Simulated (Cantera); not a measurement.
# Stirred combustor or abatement burner

A perfectly stirred reactor is fed with 3.32 % C₂H₄, 20.3 % O₂, 76.4 % N₂, at 5.00 bar; it is adiabatic with a 525 K inlet, and is followed from long to short residence time, starting on the burning branch (τ in s: 0.024, 0.012, 0.0056, 0.0027, 0.0013, 0.00062, 0.0003, 0.00014, 7e-05, 3.4e-05, 1.6e-05, 7.8e-06, 3.8e-06).

Detailed kinetics in Cantera: GRI-Mech 3.0 (53 species, 325 reactions). GRI-Mech 3.0 was tuned for natural gas; its chemistry of ethylene as a main component is partial and can be far from experiment.

```json
[
 {"τ (s)": "0.024", "T (K)": "1757", "x C₂H₄": "9.22e-6", "x O₂": "0.104", "x C₂H₂": "3.10e-6", "x CH₄": "1.18e-7", "x HO₂": "2.77e-6"},
 {"τ (s)": "0.012", "T (K)": "1754", "x C₂H₄": "1.42e-5", "x O₂": "0.104", "x C₂H₂": "3.97e-6", "x CH₄": "1.76e-7", "x HO₂": "4.20e-6"},
 {"τ (s)": "0.0056", "T (K)": "1749", "x C₂H₄": "2.26e-5", "x O₂": "0.104", "x C₂H₂": "5.06e-6", "x CH₄": "2.75e-7", "x HO₂": "6.77e-6"},
 {"τ (s)": "0.0027", "T (K)": "1742", "x C₂H₄": "3.49e-5", "x O₂": "0.104", "x C₂H₂": "6.25e-6", "x CH₄": "4.32e-7", "x HO₂": "1.08e-5"},
 {"τ (s)": "0.0013", "T (K)": "1730", "x C₂H₄": "5.41e-5", "x O₂": "0.105", "x C₂H₂": "7.64e-6", "x CH₄": "7.22e-7", "x HO₂": "1.73e-5"},
 {"τ (s)": "0.00062", "T (K)": "1711", "x C₂H₄": "8.57e-5", "x O₂": "0.105", "x C₂H₂": "9.36e-6", "x CH₄": "1.36e-6", "x HO₂": "2.80e-5"},
 {"τ (s)": "0.00030", "T (K)": "1681", "x C₂H₄": "0.000141", "x O₂": "0.107", "x C₂H₂": "1.17e-5", "x CH₄": "2.94e-6", "x HO₂": "4.54e-5"},
 {"τ (s)": "0.00014", "T (K)": "1627", "x C₂H₄": "0.000270", "x O₂": "0.110", "x C₂H₂": "1.62e-5", "x CH₄": "8.73e-6", "x HO₂": "7.98e-5"},
 {"τ (s)": "7.0e-5", "T (K)": "525", "x C₂H₄": "0.0332", "x O₂": "0.203", "x C₂H₂": "<1e-12", "x CH₄": "<1e-12", "x HO₂": "<1e-12"},
 {"τ (s)": "3.4e-5", "T (K)": "525", "x C₂H₄": "0.0332", "x O₂": "0.203", "x C₂H₂": "<1e-12", "x CH₄": "<1e-12", "x HO₂": "<1e-12"},
 {"τ (s)": "1.6e-5", "T (K)": "525", "x C₂H₄": "0.0332", "x O₂": "0.203", "x C₂H₂": "<1e-12", "x CH₄": "<1e-12", "x HO₂": "<1e-12"},
 {"τ (s)": "7.8e-6", "T (K)": "525", "x C₂H₄": "0.0332", "x O₂": "0.203", "x C₂H₂": "<1e-12", "x CH₄": "<1e-12", "x HO₂": "<1e-12"},
 {"τ (s)": "3.8e-6", "T (K)": "525", "x C₂H₄": "0.0332", "x O₂": "0.203", "x C₂H₂": "<1e-12", "x CH₄": "<1e-12", "x HO₂": "<1e-12"}
]
```
x: mole fraction; the columns are a selection and need not sum to one.
